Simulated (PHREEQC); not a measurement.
Part of a PHREEQC output (Pitzer model, pitzer.dat) (species under 1e-09 mol/kgw left out):

```
Initial solution 1.

-----------------------------Solution composition------------------------------

	Elements           Molality       Moles

	B                 8.000e-02   8.000e-02
	Na                4.000e-02   4.000e-02
	S(6)              1.500e+00   1.500e+00
	Si                1.300e-03   1.300e-03

----------------------------Description of solution----------------------------

                                       pH  =  -0.380      Charge balance
                                       pe  =   4.000
    Specific Conductance (µS/cm,  25°C)  = 372627
                        Density (g/cm³)  =   1.08669
                               Volume (L)  =   1.06108
                        Activity of water  =   0.938
                 Ionic strength (mol/kgw)  =   2.238e+00
                       Mass of water (kg)  =   1.000e+00
                 Total alkalinity (eq/kg)  =  -2.960e+00
                       Temperature (°C)  =  25.00
                  Electrical balance (eq)  =   1.306e-09
 Percent error, 100*(Cat-|An|)/(Cat+|An|)  =   0.00
                               Iterations  =  25
                         Gamma iterations  =   6
                      Osmotic coefficient  =   1.03490
                         Density of water  =   0.99704
                                  Total H  = 1.142176e+02
                                  Total O  = 6.175142e+01

----------------------------Distribution of species----------------------------

                                                    MacInnes  MacInnes
                                MacInnes       Log       Log       Log    mole V
   Species          Molality    Activity  Molality  Activity     Gamma  cm³/mol

   H+              1.829e+00   2.397e+00     0.262     0.380     0.118      0.00
   H2O             5.551e+01   9.377e-01     1.744    -0.028     0.000     18.07
B             8.000e-02
   B(OH)3          8.000e-02   8.050e-02    -1.097    -1.094     0.003     39.23
Na            4.000e-02
   Na+             4.000e-02   4.129e-02    -1.398    -1.384     0.014      0.23
S(6)          1.500e+00
   HSO4-           1.131e+00   8.086e-01     0.054    -0.092    -0.146     41.47
   SO4-2           3.689e-01   3.541e-03    -0.433    -2.451    -2.018     21.69
Si            1.300e-03
   H4SiO4          1.300e-03   1.227e-03    -2.886    -2.911    -0.025     52.08

------------------------------Saturation indices-------------------------------

  Phase               SI** log IAP   log K(298 K,   1 atm)

  Borax           -20.51     -8.04   12.46  Na2(B4O5(OH)4):8H2O
  Boric_acid,s     -1.06     -1.09   -0.03  B(OH)3
  Chalcedony        0.69     -2.86   -3.55  SiO2
  H2O(g)           -1.53     -0.03    1.50  H2O
  Mirabilite       -4.26     -5.50   -1.24  Na2SO4:10H2O
  NaB5O8:5H2O     -13.07     -7.18    5.89  NaB5O8:5H2O
  NaBO2:4H2O      -12.51     -2.94    9.57  NaBO2:4H2O
  Quartz            1.12     -2.86   -3.98  SiO2
  SiO2(a)          -0.19     -2.86   -2.66  SiO2
  Thenardite       -4.92     -5.22   -0.30  Na2SO4

**For a gas, SI = log10(fugacity). Fugacity = pressure * phi / 1 atm.
  For ideal gases, phi = 1.
```

What share of the S does its main species hold, and what mean charge does dissolved S carry?

HSO4- holds 75 % of the S; over all its species the charge per S is -1.25.

Precipitation was switched off in this run. In brines, pH and single-ion activities rest on the MacInnes convention. Rows of some solids may be left out of the saturation table. The pe isn't typed and stays at its default of 4, so the indices of metals, sulfur and redox gases mean little.
